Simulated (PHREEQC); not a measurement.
Part of a PHREEQC output (ion-association model, wateq4f.dat) (species under 1e-09 mol/kgw left out):

```
Initial solution 1.

-----------------------------Solution composition------------------------------

	Elements           Molality       Moles

	F                 8.061e-03   8.061e-03
	K                 6.100e-05   6.100e-05
	N(-3)             2.000e-04   2.000e-04
	Si                1.000e-04   1.000e-04

----------------------------Description of solution----------------------------

                                       pH  =   2.714      Charge balance
                                       pe  =   4.000
                        Activity of water  =   1.000
                 Ionic strength (mol/kgw)  =   2.394e-03
                       Mass of water (kg)  =   1.000e+00
                 Total alkalinity (eq/kg)  =  -7.800e-03
                       Temperature (°C)  =  20.00
                  Electrical balance (eq)  =  -3.911e-15
 Percent error, 100*(Cat-|An|)/(Cat+|An|)  =  -0.00
                               Iterations  =  19
                                  Total H  = 1.110206e+02
                                  Total O  = 5.550622e+01

----------------------------Distribution of species----------------------------

                                               Log       Log       Log    mole V
   Species          Molality    Activity  Molality  Activity     Gamma  cm³/mol

   H+              2.033e-03   1.934e-03    -2.692    -2.714    -0.022      0.00
   H2O             5.551e+01   9.998e-01     1.744    -0.000     0.000     18.05
F             8.061e-03
   HF              5.162e-03   5.165e-03    -2.287    -2.287     0.000     (0)
   F-              2.055e-03   1.947e-03    -2.687    -2.711    -0.023     (0)
   SiF6-2          9.996e-05   8.094e-05    -4.000    -4.092    -0.092     (0)
   H2F2            8.304e-05   8.308e-05    -4.081    -4.080     0.000     (0)
   HF2-            3.905e-05   3.700e-05    -4.408    -4.432    -0.023     (0)
K             6.100e-05
   K+              6.100e-05   5.780e-05    -4.215    -4.238    -0.023     (0)
N(-3)         2.000e-04
   NH4+            2.000e-04   1.896e-04    -3.699    -3.722    -0.023     (0)
Si            1.000e-04
   SiF6-2          9.996e-05   8.094e-05    -4.000    -4.092    -0.092     (0)
   H4SiO4          4.392e-08   4.395e-08    -7.357    -7.357     0.000     (0)

------------------------------Saturation indices-------------------------------

  Phase               SI** log IAP   log K(293 K,   1 atm)

  Chalcedony       -3.75     -7.36   -3.61  SiO2
  Cristobalite     -3.70     -7.36   -3.66  SiO2
  H2(g)           -13.43    -16.56   -3.13  H2
  H2O(g)           -1.64     -0.00    1.64  H2O
  NH3(g)          -12.28    -10.41    1.87  NH3
  O2(g)           -58.06    -60.91   -2.85  O2
  Quartz           -3.30     -7.36   -4.06  SiO2
  Silicagel        -4.28     -7.36   -3.07  SiO2
  SiO2(a)          -4.60     -7.36   -2.75  SiO2

**For a gas, SI = log10(fugacity). Fugacity = pressure * phi / 1 atm.
  For ideal gases, phi = 1.
```

Q: What share of the F does its main species hold, and what mean charge does dissolved F carry?

A: HF holds 64 % of the F; over all its species the charge per F is -0.28.

This is a speciation only: nothing precipitates in the calculation. SiF6-2 is the database's only silicon fluoride. Rows of some solids may be left out of the saturation table. The pe isn't typed and stays at its default of 4, so the indices of metals, sulfur and redox gases mean little.
